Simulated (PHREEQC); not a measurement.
PHREEQC input (Pitzer model, pitzer.dat):

```
SOLUTION 1
  temp 25
  units mmol/kgw
  pH 1.97
  Na 54.9
  K 15.1
  Ca 5.57
  Mg 22
  Cl 22.8
  S(6) 62.8
  Sr 0.135
END
```

Output (species under 1e-12 mol/kgw left out):

```
Initial solution 1.

-----------------------------Solution composition------------------------------

	Elements           Molality       Moles

	Ca                5.570e-03   5.570e-03
	Cl                2.280e-02   2.280e-02
	K                 1.510e-02   1.510e-02
	Mg                2.200e-02   2.200e-02
	Na                5.490e-02   5.490e-02
	S(6)              6.280e-02   6.280e-02
	Sr                1.350e-04   1.350e-04

----------------------------Description of solution----------------------------

                                       pH  =   1.970
                                       pe  =   4.000
    Specific Conductance (µS/cm,  25°C)  = 15709
                        Density (g/cm³)  =   1.00517
                               Volume (L)  =   1.00430
                        Activity of water  =   0.997
                 Ionic strength (mol/kgw)  =   2.137e-01
                       Mass of water (kg)  =   1.000e+00
                 Total alkalinity (eq/kg)  =  -2.920e-02
                       Temperature (°C)  =  25.00
                  Electrical balance (eq)  =   6.210e-03
 Percent error, 100*(Cat-|An|)/(Cat+|An|)  =   2.26
                               Iterations  =   9
                         Gamma iterations  =   4
                      Osmotic coefficient  =   0.80008
                         Density of water  =   0.99704
                                  Total H  = 1.110416e+02
                                  Total O  = 5.575742e+01

----------------------------Distribution of species----------------------------

                                                    MacInnes  MacInnes
                                MacInnes       Log       Log       Log    mole V
   Species          Molality    Activity  Molality  Activity     Gamma  cm³/mol

   H+              1.505e-02   1.072e-02    -1.822    -1.970    -0.148      0.00
   OH-             1.446e-12   9.419e-13   -11.840   -12.026    -0.186     -3.47
   H2O             5.551e+01   9.971e-01     1.744    -0.001     0.000     18.07
Ca            5.570e-03
   Ca+2            5.570e-03   1.124e-03    -2.254    -2.949    -0.695    -17.19
Cl            2.280e-02
   Cl-             2.280e-02   1.623e-02    -1.642    -1.790    -0.148     18.47
K             1.510e-02
   K+              1.510e-02   1.086e-02    -1.821    -1.964    -0.143      9.35
Mg            2.200e-02
   Mg+2            2.200e-02   5.278e-03    -1.658    -2.278    -0.620    -20.90
   MgOH+           1.077e-12   7.625e-13   -11.968   -12.118    -0.150     (0)
Na            5.490e-02
   Na+             5.490e-02   4.043e-02    -1.260    -1.393    -0.133     -0.91
S(6)          6.280e-02
   SO4-2           4.865e-02   1.003e-02    -1.313    -1.999    -0.686     16.57
   HSO4-           1.415e-02   1.024e-02    -1.849    -1.990    -0.140     40.66
Sr            1.350e-04
   Sr+2            1.350e-04   2.666e-05    -3.870    -4.574    -0.704    -16.92

------------------------------Saturation indices-------------------------------

  Phase               SI** log IAP   log K(298 K,   1 atm)

  Arcanite         -4.05     -5.93   -1.88  K2SO4
  Bischofite      -10.46     -5.86    4.59  MgCl2:6H2O
  Brucite         -15.45    -26.33  -10.88  Mg(OH)2
  Carnallite      -14.04     -9.62    4.42  KMgCl3:6H2O
  Celestite         0.09     -6.57   -6.66  SrSO4
  Epsomite         -2.44     -4.29   -1.85  MgSO4:7H2O
  Glaserite        -7.48    -11.28   -3.80  NaK3(SO4)2
  Glauberite       -4.38     -9.73   -5.35  Na2Ca(SO4)2
  Goergeyite       -1.30    -30.67  -29.37  K2Ca5(SO4)6H2O
  Gypsum           -0.35     -4.95   -4.60  CaSO4:2H2O
  H2O(g)           -1.50     -0.00    1.50  H2O
  Halite           -4.76     -3.18    1.58  NaCl
  Hexahydrite      -2.72     -4.28   -1.57  MgSO4:6H2O
  Kainite          -7.84     -8.03   -0.19  KMgClSO4:3H2O
  Kieserite        -4.01     -4.28   -0.27  MgSO4:H2O
  Leonhardite      -3.39     -4.28   -0.89  MgSO4:4H2O
  Leonite          -6.23    -10.21   -3.98  K2Mg(SO4)2:4H2O
  MgCl2_2H2O      -20.42     -5.86   14.56  MgCl2:2H2O
  MgCl2_4H2O      -12.84     -5.86    6.98  MgCl2:4H2O
  Mirabilite       -3.56     -4.80   -1.24  Na2SO4:10H2O
  Misenite        -30.72    -41.53  -10.81  K8H6(SO4)7
  Pentahydrite     -3.00     -4.28   -1.28  MgSO4:5H2O
  Polyhalite       -6.36    -20.10  -13.74  K2MgCa2(SO4)4:2H2O
  Portlandite     -21.81    -27.00   -5.19  Ca(OH)2
  Schoenite        -5.88    -10.21   -4.33  K2Mg(SO4)2:6H2O
  Sylvite          -4.66     -3.75    0.90  KCl
  Syngenite        -4.45    -10.88   -6.43  K2Ca(SO4)2:H2O
  Thenardite       -4.49     -4.79   -0.30  Na2SO4

**For a gas, SI = log10(fugacity). Fugacity = pressure * phi / 1 atm.
  For ideal gases, phi = 1.
```

No solid was allowed to form. Examples of supersaturated solids here: Celestite. Others may be too. Rows of some solids may be left out of the saturation table. The pe isn't typed and stays at its default of 4, so the indices of metals, sulfur and redox gases mean little.
